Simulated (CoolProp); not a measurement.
The fluid at 274.07 K and 1.03 MPa is throttled through a valve to 0.0227 MPa with no heat exchange. The same conditions are run with several fluids, on thermodynamics alone (safety and materials aside).

Model: reference Helmholtz-energy equation of state of each fluid (trans-2-butene: Lemmon 2005; diethyl ether: Thol 2014; R113: Marx 1992; R236FA: Pan 2012; acetone: Lemmon 2006), in CoolProp.

| fluid | temperature change (K) | final phase | final density (kg/m³) |
|---|---|---|---|
| trans-2-butene | -33.7 | ? | ? |
| diethyl ether | -2.7 | two-phase, vapour fraction 0.018 | 40.0 |
| R113 | +0.4 | liquid | 1620 |
| R236FA | -33.4 | two-phase, vapour fraction 0.227 | 7.68 |
| acetone | +0.4 | liquid | ? |

Problem. Some entries are withheld; supply them.

Solution. 
- trans-2-butene, final phase: two-phase, vapour fraction 0.170
- trans-2-butene, final density (kg/m³): 3.80
- acetone, final density (kg/m³): 811
